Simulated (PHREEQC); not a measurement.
Dissolve 22 mmol/kgw NH3 and 0.21 mmol/kgw Na2SiO3 at 25 °C. Closed to the air; pH follows from the charge balance.

The numbers come from PHREEQC with the ion-association model, phreeqc.dat.

Q: Give the saturation index SI = log(IAP/K) of Chalcedony (SiO2), SiO2(a) (SiO2), Quartz (SiO2), before anything precipitates. Which could form?

A: Chalcedony -1.21; SiO2(a) -2.05; Quartz -0.78. All of them are undersaturated. (pH 10.86.)
